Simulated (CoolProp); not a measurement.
Vapour-liquid equilibrium of R134a (1) + CF3OCH3 (HFE-143m) (2) at -1.55 °C; x and y are mole fractions of (1).

Model: multi-fluid Helmholtz-energy mixture model, Tillner-Roth 1994 and Akasaka 2012; pair parameters Bell 2016, in CoolProp.

```csv
x,"bubble pressure, mixture model (MPa)","bubble pressure, Raoult's law (MPa)","y, mixture model","y, Raoult's law"
0.05,0.2455,0.2445,0.059,0.057
0.15,0.2505,0.2479,0.172,0.167
0.25,0.2549,0.2513,0.279,0.275
0.35,0.2590,0.2547,0.381,0.380
0.45,0.2626,0.2581,0.480,0.483
0.55,0.2658,0.2615,0.577,0.582
0.65,0.2688,0.2648,0.672,0.679
0.75,0.2714,0.2682,0.766,0.774
0.85,0.2737,0.2716,0.859,0.866
0.95,0.2758,0.2750,0.953,0.956
```

The largest gap from Raoult's law is +1.7 % in bubble pressure, at x = 0.45. No azeotrope shows between x = 0.05 and 0.95.

Pair parameters are fitted to limited data, so mixtures are less certain than the pure fluids.
